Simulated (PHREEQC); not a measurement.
PHREEQC input (Pitzer model, pitzer.dat):

```
SOLUTION 1
  temp 20
  units mol/kgw
  pH 7 charge
  Cl 0.074
  S(6) 0.23
  Mn 0.23
END
```

Output (species under 1e-08 mol/kgw left out):

```
Initial solution 1.

-----------------------------Solution composition------------------------------

	Elements           Molality       Moles

	Cl                7.400e-02   7.400e-02
	Mn                2.300e-01   2.300e-01
	S(6)              2.300e-01   2.300e-01

----------------------------Description of solution----------------------------

                                       pH  =   1.757      Charge balance
                                       pe  =   4.000
    Specific Conductance (µS/cm,  20°C)  = 29998
                        Density (g/cm³)  =   1.03255
                               Volume (L)  =   1.00473
                        Activity of water  =   0.994
                 Ionic strength (mol/kgw)  =   9.017e-01
                       Mass of water (kg)  =   1.000e+00
                 Total alkalinity (eq/kg)  =  -7.400e-02
                       Temperature (°C)  =  20.00
                  Electrical balance (eq)  =  -1.055e-12
 Percent error, 100*(Cat-|An|)/(Cat+|An|)  =  -0.00
                               Iterations  =  17
                         Gamma iterations  =   4
                      Osmotic coefficient  =   0.62685
                         Density of water  =   0.99820
                                  Total H  = 1.110864e+02
                                  Total O  = 5.642622e+01

----------------------------Distribution of species----------------------------

                                                    MacInnes  MacInnes
                                MacInnes       Log       Log       Log    mole V
   Species          Molality    Activity  Molality  Activity     Gamma  cm³/mol

   H+              2.784e-02   1.751e-02    -1.555    -1.757    -0.201      0.00
   H2O             5.551e+01   9.937e-01     1.744    -0.003     0.000     18.05
Cl            7.400e-02
   Cl-             7.400e-02   4.505e-02    -1.131    -1.346    -0.216     18.71
Mn            2.300e-01
   Mn+2            2.300e-01   3.588e-02    -0.638    -1.445    -0.807    -16.18
S(6)          2.300e-01
   SO4-2           1.838e-01   1.325e-02    -0.736    -1.878    -1.142     18.43
   HSO4-           4.616e-02   1.926e-02    -1.336    -1.715    -0.380     40.67

------------------------------Saturation indices-------------------------------

  Phase               SI** log IAP   log K(293 K,   1 atm)

  H2O(g)           -1.64     -0.00    1.63  H2O

**For a gas, SI = log10(fugacity). Fugacity = pressure * phi / 1 atm.
  For ideal gases, phi = 1.
```

No solid was allowed to form. Rows of some solids may be left out of the saturation table. The pe isn't typed and stays at its default of 4, so the indices of metals, sulfur and redox gases mean little.
